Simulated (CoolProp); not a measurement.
A simple Rankine cycle with isopentane: condensing at 299.15 K, boiler at 2.46 MPa, turbine inlet 442 K, turbine efficiency 0.65, pump efficiency 0.7, no recuperator. Each further row changes one setting.

Computed with CoolProp (reference Helmholtz-energy equation of state, Lemmon 2006). It is a short technical equation, of lower accuracy than the large ones.

```csv
case,thermal efficiency (%),net work (kJ/kg),heat in (kJ/kg),turbine exit temperature (K),volume ratio over the turbine
as stated,13.8,…,550,369.1,36.8
turbine inlet 462 K,13.7,84.2,614,396.4,…
condensing temperature 291.15 K,14.6,82.9,…,365.0,48.8
boiler pressure 1.72 MPa,12.8,…,586,387.3,20.6
turbine efficiency 0.55,11.5,63.1,550,375.3,…
```

Q: Complete the blanks.

A: 
- as stated, net work (kJ/kg): 75.6
- turbine inlet 462 K, volume ratio over the turbine: 32.0
- condensing temperature 291.15 K, heat in (kJ/kg): 568
- boiler pressure 1.72 MPa, net work (kJ/kg): 75.3
- turbine efficiency 0.55, volume ratio over the turbine: 37.5
